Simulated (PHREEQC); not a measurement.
PHREEQC input (ion-association model, wateq4f.dat):

```
SOLUTION 1
  temp 25
  units mol/kgw
  pH 7 charge
  Cs 0.006
  Al 0.27
  Na 0.27
END
```

Output:

```
Initial solution 1.

-----------------------------Solution composition------------------------------

	Elements           Molality       Moles

	Al                2.700e-01   2.700e-01
	Cs                6.000e-03   6.000e-03
	Na                2.700e-01   2.700e-01

----------------------------Description of solution----------------------------

                                       pH  =  11.615      Charge balance
                                       pe  =   4.000
                        Activity of water  =   0.991
                 Ionic strength (mol/kgw)  =   2.760e-01
                       Mass of water (kg)  =   1.000e+00
                 Total alkalinity (eq/kg)  =   1.086e+00
                       Temperature (°C)  =  25.00
                  Electrical balance (eq)  =   6.396e-15
 Percent error, 100*(Cat-|An|)/(Cat+|An|)  =   0.00
                               Iterations  =  12
                                  Total H  = 1.120984e+02
                                  Total O  = 5.659222e+01

----------------------------Distribution of species----------------------------

                                               Log       Log       Log    mole V
   Species          Molality    Activity  Molality  Activity     Gamma  cm³/mol

   OH-             6.000e-03   4.084e-03    -2.222    -2.389    -0.167     (0)
   H+              3.092e-12   2.428e-12   -11.510   -11.615    -0.105      0.00
   H2O             5.551e+01   9.906e-01     1.744    -0.004     0.000     18.07
Al            2.700e-01
   Al(OH)4-        2.700e-01   1.908e-01    -0.569    -0.719    -0.151     (0)
   Al(OH)3         2.328e-07   2.481e-07    -6.633    -6.605     0.028     (0)
   Al(OH)2+        5.680e-12   4.127e-12   -11.246   -11.384    -0.139     (0)
   AlOH+2          4.630e-18   1.291e-18   -17.334   -17.889    -0.555     (0)
   Al+3            2.803e-24   3.185e-25   -23.552   -24.497    -0.945     (0)
Cs            6.000e-03
   Cs+             6.000e-03   4.413e-03    -2.222    -2.355    -0.133     (0)
H(0)          7.833e-35
   H2              3.917e-35   4.174e-35   -34.407   -34.379     0.028     (0)
Na            2.700e-01
   Na+             2.700e-01   1.966e-01    -0.569    -0.706    -0.138     (0)
O(0)          4.408e-24
   O2              2.204e-24   2.349e-24   -23.657   -23.629     0.028     (0)

------------------------------Saturation indices-------------------------------

  Phase               SI** log IAP   log K(298 K,   1 atm)

  Al(OH)3(a)       -0.46     10.34   10.80  Al(OH)3
  Boehmite          1.76     10.34    8.58  AlOOH
  Diaspore          3.46     10.34    6.88  AlOOH
  Gibbsite          2.23     10.34    8.11  Al(OH)3
  H2(g)           -31.23    -34.38   -3.15  H2
  H2O(g)           -1.51     -0.00    1.51  H2O
  O2(g)           -20.74    -23.63   -2.89  O2

**For a gas, SI = log10(fugacity). Fugacity = pressure * phi / 1 atm.
  For ideal gases, phi = 1.
```

This is a speciation only: nothing precipitates in the calculation. Examples of supersaturated solids here: Boehmite (slow to form), Gibbsite (slow to form). Others may be too. Rows of some solids may be left out of the saturation table. The pe isn't typed and stays at its default of 4, so the indices of metals, sulfur and redox gases mean little.
